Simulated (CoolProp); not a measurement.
The fluid at 364.6 K and 3.93 MPa flows at 0.89 m/s in a round tube of 4.6 mm bore and 0.25 µm roughness, fully developed (64/Re and Nu = 3.66 if laminar; Colebrook and Gnielinski if turbulent). The same conditions are run with several fluids, on thermodynamics alone (safety and materials aside).

The numbers come from the reference Helmholtz-energy equation of state of each fluid (CHF3 (R23): Penoncello 2003; R13: Platzer 1990; oxygen: Schmidt 1985; R407C: Lemmon 2003; CH2F2 (R32): Tillner-Roth 1997) in CoolProp. The equations of Platzer and Polt are older, rougher fits. Blends and air are pseudo-pure fits.

Problem. Rank CHF3 (R23), R13, oxygen, R407C, CH2F2 (R32) by Reynolds number, highest first.

Solution. R407C (37200), R13 (35200), CHF3 (R23) (23100), CH2F2 (R32) (21800), oxygen (6870)

```
fluid        Darcy friction factor  pressure drop (Pa/m)  heat-transfer coefficient (W/(m² K))  mass flow (kg/h)
-----------  ---------------------  --------------------  ------------------------------------  ----------------
CHF3 (R23)                  0.0251                   232                                   312              5.71
R13                         0.0228                   330                                   397              8.96
oxygen                      0.0343                   123                                   156              2.22
R407C                       0.0225                   356                                   680              9.78
CH2F2 (R32)                 0.0255                   201                                   385              4.89
```

Above 300 K oxygen's equation is extrapolated.

Transport values come from each fluid's own correlations; those of R13, CH2F2 (R32) are estimates that may be off by 10 % or more.
